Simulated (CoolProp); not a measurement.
A single-stage vapour-compression cycle with the fluid: evaporating at 261.15 K (dew point), condensing at 290.15 K (bubble point), superheat 10 K, subcooling 8 K, compressor efficiency 0.8, no pressure losses. The same conditions are run with several fluids, on thermodynamics alone (safety and materials aside).

The numbers come from the reference Helmholtz-energy equation of state of each fluid (1-butene: Lemmon 2005; R142b: Lemmon 2006; R404A: Lemmon 2003; R1336mzz(E): Akasaka 2023; hydrogen sulfide: Lemmon 2006; fluoroethane (R161): Wu 2012) in CoolProp. Blends and air are pseudo-pure fits.

```
fluid                cooling COP  pressure ratio  discharge temperature (K)  refrigerating effect (kJ/kg)  volumetric capacity (kJ/m³)
-------------------  -----------  --------------  -------------------------  ----------------------------  ---------------------------
1-butene                    6.84            2.87                      310.1                           366                   (withheld)
R142b                       6.82            2.91                      311.5                           207                          858
R404A                       6.41      (withheld)                 (withheld)                           156                   (withheld)
R1336mzz(E)                 6.83            3.45                 (withheld)                           146                          455
hydrogen sulfide            6.38            2.31                 (withheld)                    (withheld)                         5260
fluoroethane (R161)         6.64            2.56                      321.9                    (withheld)                         2380
```

Problem. Complete the blanks.

Solution. 
- 1-butene, volumetric capacity (kJ/m³): 759
- R404A, pressure ratio: 2.51
- R404A, discharge temperature (K): 308.4
- R404A, volumetric capacity (kJ/m³): 3020
- R1336mzz(E), discharge temperature (K): 300.2
- hydrogen sulfide, discharge temperature (K): 347.0
- hydrogen sulfide, refrigerating effect (kJ/kg): 450
- fluoroethane (R161), refrigerating effect (kJ/kg): 363
